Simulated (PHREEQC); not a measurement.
**Buffer (model solution)**

Solution (25 °C): 68 mmol/kgw NaHSO4, 0.058 mmol/kgw Na2HPO4 and 0.057 mmol/kgw KCl. It is in equilibrium with CO2 at log p = -2 (atm). Otherwise closed; pH follows from the charge balance.

Computed with PHREEQC (ion-association model, phreeqc.dat).

Each row changes one thing in this solution. No solid was allowed to form.

| case | pH | ionic strength (mol/kgw) | Na+ (mol/kgw) | HSO4- (mol/kgw) | SO4-2 (mol/kgw) | NaSO4- (mol/kgw) |
|---|---|---|---|---|---|---|
| as made | 1.57 | 0.128 | 0.0648 | 0.0349 | 0.0298 | 0.00331 |
| Na2HPO4 replaced by NaHCO3 at the same molality | 1.57 | 0.128 | 0.0648 | 0.0349 | 0.0298 | 0.00331 |
| diluted 10-fold with water | 2.33 | 0.0170 | 0.00671 | 0.00159 | 0.00511 | 0.000103 |
| temperature from 25 to 80 °C | 1.80 | 0.103 | 0.0656 | 0.0482 | 0.0173 | 0.00252 |
| NaHSO4 from 0.068 to 0.34 mol/kgw | 1.04 | 0.520 | 0.311 | 0.220 | 0.0902 | 0.0295 |
| KCl left out | 1.57 | 0.128 | 0.0648 | 0.0349 | 0.0298 | 0.00331 |
| KCl from 5.7e-05 to 0.00057 mol/kgw | 1.57 | 0.128 | 0.0648 | 0.0348 | 0.0298 | 0.00331 |
| temperature from 25 to 60 °C | 1.70 | 0.111 | 0.0652 | 0.0435 | 0.0216 | 0.00289 |

Species that the database lacks are ignored. At this temperature some constants are extrapolated from 25 °C, and those without enthalpy data are left unchanged.
